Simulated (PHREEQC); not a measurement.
Dissolve 0.2 mol NaHS, 0.013 mol NaOH and 0.0021 mol CdCl2 per kg of water at 70 °C. Closed to the air; pH follows from the charge balance.

The numbers come from PHREEQC with the ion-association model, wateq4f.dat.

**Question.** Give the saturation index SI = log(IAP/K) of Greenockite (CdS), Halite (NaCl), before anything precipitates. Which could form?

**Answer.** Greenockite +3.03; Halite -5.03. Supersaturated: Greenockite. (pH 10.09.)

With this much S-2 the pH rests on the database's HS-/S-2 constant; if that pK is higher, the solution is more alkaline. The database's pK near 12.9 for HS-/S-2 is now thought far too low, so its S-2 is overstated. Away from 25 °C the constants follow the database's enthalpies or fits; those with neither stay at their 25 °C values.

A positive SI says that a solid can form, not how fast.
